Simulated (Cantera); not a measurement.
What does this Cantera script print?

```python
import numpy as np
import cantera as ct

gas_names = """
    C CN CO CO2 C2 CCN CNC C2N2 C2O C3 C3O2 C4 C4N2 C5 N NCO NO NO2 NO3 N2 N2O O O2 O3 Si SiC SiC2 SiN
    SiO SiO2 Si2 Si2C Si2N Si3
""".split()
cond_names = """
    C(gr) Si(cr) Si(L) SiC(b) SiO2(Lqz) SiO2(hqz) SiO2(L) Si2N2O(s) Si3N4(a)
""".split()


# ... load() reads the species with a 1 bar reference pressure and builds the phases ...
atoms = {
    'SiO2': {'Si': 1, 'O': 2},
    'C': {'C': 1},
    'N2': {'N': 2},
}
top_T = {'C(gr)': 4500, 'SiC(b)': 3050, 'Si2N2O(s)': 2100, 'Si3N4(a)': 2400}  # K; cautious upper limits of use, not melting points


# ... equilibrate(T, P, feed) seeds the gas with the atoms and calls Mixture.equilibrate('TP', solver="vcs", rtol=1e-11, max_steps=5000) ...
results = []
feed = {'SiO2': 1, 'C': 0.0082, 'N2': 0.22}  # mol
for P in [1, 4, 16, 63, 250, 1000, 4000, 16000, 63000, 250000, 1000000]:
    for T in [1523, 1548, 1573, 1598, 1623, 1648, 1673, 1698, 1723, 1748]:
        mix = equilibrate(T, P, feed)
        results.append((T, P, feed, dict(zip(mix.species_names, mix.species_moles))))

for T, P, feed, n in results:
    print(f"{T:7g} {P:10.4g}  " + (" + ".join(c for c in cond_names if n.get(c, 0) > 1e-12) or "gas only"))
```

Result:

```
   1523          1  SiO2(hqz)
   1548          1  SiO2(hqz)
   1573          1  SiO2(hqz)
   1598          1  SiO2(hqz)
   1623          1  SiO2(hqz)
   1648          1  SiO2(hqz)
   1673          1  SiO2(hqz)
   1698          1  SiO2(L)
   1723          1  SiO2(L)
   1748          1  SiO2(L)
   1523          4  SiO2(hqz)
   1548          4  SiO2(hqz)
   1573          4  SiO2(hqz)
   1598          4  SiO2(hqz)
   1623          4  SiO2(hqz)
   1648          4  SiO2(hqz)
   1673          4  SiO2(hqz)
   1698          4  SiO2(L)
   1723          4  SiO2(L)
   1748          4  SiO2(L)
   1523         16  SiO2(hqz)
   1548         16  SiO2(hqz)
   1573         16  SiO2(hqz)
   1598         16  SiO2(hqz)
   1623         16  SiO2(hqz)
   1648         16  SiO2(hqz)
   1673         16  SiO2(hqz)
   1698         16  SiO2(L)
   1723         16  SiO2(L)
   1748         16  SiO2(L)
   1523         63  SiO2(hqz)
   1548         63  SiO2(hqz)
   1573         63  SiO2(hqz)
   1598         63  SiO2(hqz)
   1623         63  SiO2(hqz)
   1648         63  SiO2(hqz)
   1673         63  SiO2(hqz)
   1698         63  SiO2(L)
   1723         63  SiO2(L)
   1748         63  SiO2(L)
   1523        250  SiO2(hqz) + Si2N2O(s)
   1548        250  SiO2(hqz) + Si2N2O(s)
   1573        250  SiO2(hqz)
   1598        250  SiO2(hqz)
   1623        250  SiO2(hqz)
   1648        250  SiO2(hqz)
   1673        250  SiO2(hqz)
   1698        250  SiO2(L)
   1723        250  SiO2(L)
   1748        250  SiO2(L)
   1523       1000  SiO2(hqz) + Si2N2O(s)
   1548       1000  SiO2(hqz) + Si2N2O(s)
   1573       1000  SiO2(hqz) + Si2N2O(s)
   1598       1000  SiO2(hqz) + Si2N2O(s)
   1623       1000  SiO2(hqz) + Si2N2O(s)
   1648       1000  SiO2(hqz)
   1673       1000  SiO2(hqz)
   1698       1000  SiO2(L)
   1723       1000  SiO2(L)
   1748       1000  SiO2(L)
   1523       4000  SiO2(hqz) + Si2N2O(s)
   1548       4000  SiO2(hqz) + Si2N2O(s)
   1573       4000  SiO2(hqz) + Si2N2O(s)
   1598       4000  SiO2(hqz) + Si2N2O(s)
   1623       4000  SiO2(hqz) + Si2N2O(s)
   1648       4000  SiO2(hqz) + Si2N2O(s)
   1673       4000  SiO2(hqz) + Si2N2O(s)
   1698       4000  SiO2(L) + Si2N2O(s)
   1723       4000  SiO2(L) + Si2N2O(s)
   1748       4000  SiO2(L)
   1523    1.6e+04  SiO2(hqz) + Si2N2O(s)
   1548    1.6e+04  SiO2(hqz) + Si2N2O(s)
   1573    1.6e+04  SiO2(hqz) + Si2N2O(s)
   1598    1.6e+04  SiO2(hqz) + Si2N2O(s)
   1623    1.6e+04  SiO2(hqz) + Si2N2O(s)
   1648    1.6e+04  SiO2(hqz) + Si2N2O(s)
   1673    1.6e+04  SiO2(hqz) + Si2N2O(s)
   1698    1.6e+04  SiO2(L) + Si2N2O(s)
   1723    1.6e+04  SiO2(L) + Si2N2O(s)
   1748    1.6e+04  SiO2(L) + Si2N2O(s)
   1523    6.3e+04  SiO2(hqz) + Si2N2O(s)
   1548    6.3e+04  SiO2(hqz) + Si2N2O(s)
   1573    6.3e+04  SiO2(hqz) + Si2N2O(s)
   1598    6.3e+04  SiO2(hqz) + Si2N2O(s)
   1623    6.3e+04  SiO2(hqz) + Si2N2O(s)
   1648    6.3e+04  SiO2(hqz) + Si2N2O(s)
   1673    6.3e+04  SiO2(hqz) + Si2N2O(s)
   1698    6.3e+04  SiO2(L) + Si2N2O(s)
   1723    6.3e+04  SiO2(L) + Si2N2O(s)
   1748    6.3e+04  SiO2(L) + Si2N2O(s)
   1523    2.5e+05  SiO2(hqz) + Si2N2O(s)
   1548    2.5e+05  SiO2(hqz) + Si2N2O(s)
   1573    2.5e+05  SiO2(hqz) + Si2N2O(s)
   1598    2.5e+05  SiO2(hqz) + Si2N2O(s)
   1623    2.5e+05  SiO2(hqz) + Si2N2O(s)
   1648    2.5e+05  SiO2(hqz) + Si2N2O(s)
   1673    2.5e+05  SiO2(hqz) + Si2N2O(s)
   1698    2.5e+05  SiO2(L) + Si2N2O(s)
   1723    2.5e+05  SiO2(L) + Si2N2O(s)
   1748    2.5e+05  SiO2(L) + Si2N2O(s)
   1523      1e+06  SiO2(hqz) + Si2N2O(s)
   1548      1e+06  SiO2(hqz) + Si2N2O(s)
   1573      1e+06  SiO2(hqz) + Si2N2O(s)
   1598      1e+06  SiO2(hqz) + Si2N2O(s)
   1623      1e+06  SiO2(hqz) + Si2N2O(s)
   1648      1e+06  SiO2(hqz) + Si2N2O(s)
   1673      1e+06  SiO2(hqz) + Si2N2O(s)
   1698      1e+06  SiO2(L) + Si2N2O(s)
   1723      1e+06  SiO2(L) + Si2N2O(s)
   1748      1e+06  SiO2(L) + Si2N2O(s)
```

Equilibrium computed with Cantera from the NASA thermochemical tables; the gas is ideal and each condensed phase is pure. Mutual solubility and eutectic melting of coexisting phases are not modelled. The tables hold silica as quartz up to 1696 K and as liquid above; real silica turns to tridymite and cristobalite and melts near 1996 K.
